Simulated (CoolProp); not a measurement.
A single-stage vapour-compression cycle with R1234yf: evaporating at 222.15 K (dew point), condensing at 243.15 K (bubble point), superheat 10 K, subcooling 0 K, compressor efficiency 0.9, no pressure losses. Each further row changes one setting.

Model: reference Helmholtz-energy equation of state, Lemmon 2022, in CoolProp.

```tsv
case	cooling COP	pressure ratio	discharge temperature (K)	refrigerating effect (kJ/kg)	volumetric capacity (kJ/m³)
as stated	8.78	2.81	259.1	174	370
evaporating temperature 227.15 K	12.0	___	___	178	484
condensing temperature 238.15 K	11.7	2.24	253.0	180	383
subcooling 5 K	9.08	2.81	259.1	180	383
superheat 20 K	8.77	2.81	269.3	___	370
compressor efficiency 0.8	7.80	2.81	262.0	174	370
```

What belongs in the gaps?


- evaporating temperature 227.15 K, pressure ratio: 2.15
- evaporating temperature 227.15 K, discharge temperature (K): 257.3
- superheat 20 K, refrigerating effect (kJ/kg): 182
